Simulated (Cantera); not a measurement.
Standard-state values (1 bar) from the NASA 1993 polynomials, evaluated with Cantera. Values are per mole of reaction as written; species without (g) are pure solids or liquids, kept so even where they would boil at 1 bar. VO: taken at fixed stoichiometry.

2 NH₃(g) + 4 VO → 4 V + 3 H₂(g) + 2 NO₂(g)

```csv
T (K),ΔH° (kJ),ΔS° (J/K),ΔG° (kJ),log10 K
300,?,?,?,?
823,1881.3,437.6,1521.2,-96.55
923,1878.3,434.2,1477.6,-83.62
1023,1874.8,430.5,1434.4,-73.24
1123,?,?,?,?
1223,1866.1,422.8,1349.0,-57.62
```

Task: Fill in the missing entries.

Result: 
- 300, ΔH° (kJ): 1887.4
- 300, ΔS° (J/K): 446.3
- 300, ΔG° (kJ): 1753.5
- 300, log10 K: -305.30
- 1123, ΔH° (kJ): 1870.6
- 1123, ΔS° (J/K): 426.6
- 1123, ΔG° (kJ): 1391.5
- 1123, log10 K: -64.72
